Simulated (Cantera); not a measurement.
A perfectly stirred reactor is fed with C2H6 : O2 : N2 = 1 : 7.14 : 26.9 (molar parts), at 1.01 bar; it is adiabatic with a 648 K inlet, and is followed from long to short residence time, starting on the burning branch (τ in s: 0.24, 0.11, 0.05, 0.023, 0.011, 0.0049, 0.0022, 0.001, 0.00047, 0.00021, 9.8e-05, 4.5e-05).

Model: GRI-Mech 3.0 (53 species, 325 reactions), integrated in Cantera.

x: mole fraction; the columns are a selection and need not sum to one.

```csv
τ (s),T (K),x C2H6,x O2,x CO2,x CH2O,x CO
0.24,1762,6.58e-7,0.102,0.0560,2.26e-7,0.000192
0.11,1759,1.14e-6,0.102,0.0559,3.86e-7,0.000318
0.050,1755,1.94e-6,0.102,0.0557,6.82e-7,0.000530
0.023,1749,___,0.102,0.0553,___,___
0.011,1740,5.27e-6,0.102,0.0547,2.26e-6,0.00140
0.0049,1726,9.09e-6,0.103,0.0537,4.44e-6,0.00232
0.0022,1705,1.60e-5,0.103,0.0520,8.80e-6,0.00384
0.0010,1674,2.93e-5,0.104,0.0493,1.75e-5,0.00633
0.00047,1630,5.81e-5,0.106,0.0449,3.56e-5,0.0104
0.00021,1552,0.000167,0.112,0.0353,9.47e-5,0.0190
9.8e-5,648,0.0285,0.204,<1e-12,<1e-12,<1e-12
4.5e-5,648,0.0285,0.204,<1e-12,<1e-12,<1e-12
```

**Question.** Fill in the missing entries.

**Answer.** 
- 0.023, x C2H6: 3.24e-6
- 0.023, x CH2O: 1.24e-6
- 0.023, x CO: 0.000873
